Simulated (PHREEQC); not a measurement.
**Reverse-osmosis reject: an equilibrium model**

A made-up water analysis in mg/kgw, 20 °C, pH 7.44, pe 12.3: Na 36.1; K 18.4; Ca 346; Mg 34.1; Cl 117; S(6) as SO4 523; Alkalinity as HCO3 475; Br 3.52; Ba 2.75; B 0.369; Cu(2) 5.47.

Valence states are taken as typed.

Model: ion-association model, wateq4f.dat, run in PHREEQC.

Precipitation was switched off in this run.

Estimate the ionic strength.

ionic strength 0.0300 mol/kgw.

In which forms is S present?

SO4-2 69 %, CaSO4 26 %, MgSO4 4.5 % of the S.

The solution is supersaturated, for example in Barite, Malachite, so a real one may precipitate; this is no full list. The database's constant for dissolved Cu(OH)2 is higher than later reviews accept.
